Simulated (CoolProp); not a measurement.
CF3OCH3 (HFE-143m) at 267.46 K and 6.03 MPa is throttled through a valve to 1.44 MPa with no heat exchange. Each further row changes one setting.

Computed with CoolProp (reference Helmholtz-energy equation of state, Akasaka 2012).

```tsv
case	temperature change (K)	final density (kg/m³)
as stated	+1.1	1190
outlet pressure 0.432 MPa	+1.3	1180
outlet pressure 1.87 MPa	+1.0	1190
```
